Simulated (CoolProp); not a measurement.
A single-stage vapour-compression cycle with the fluid: evaporating at 249.15 K (dew point), condensing at 292.15 K (bubble point), superheat 5 K, subcooling 5 K, compressor efficiency 0.7, no pressure losses. The same conditions are run with several fluids, on thermodynamics alone (safety and materials aside).

Model: reference Helmholtz-energy equation of state of each fluid (ammonia: Gao 2020; R1234yf: Lemmon 2022; sulfur dioxide: Gao 2016; n-butane: Bücker 2006; R115: Lemmon 2016; R236FA: Pan 2012), in CoolProp.

```
fluid           cooling COP  pressure ratio  discharge temperature (K)  refrigerating effect (kJ/kg)  volumetric capacity (kJ/m³)
--------------  -----------  --------------  -------------------------  ----------------------------  ---------------------------
ammonia                3.42            5.23                      414.4                          1180                         1560
R1234yf                3.41            4.49                      307.2                           133                          968
sulfur dioxide         3.46               ?                      414.5                           353                          566
n-butane                  ?            5.34                      313.1                           326                          344
R115                      ?            4.03                      300.4                          84.3                         1250
R236FA                    ?            6.19                      305.1                           129                          339
```

Task: Complete the blanks.

Result: 
- sulfur dioxide, pressure ratio: 6.14
- n-butane, cooling COP: 3.59
- R115, cooling COP: 3.26
- R236FA, cooling COP: 3.47
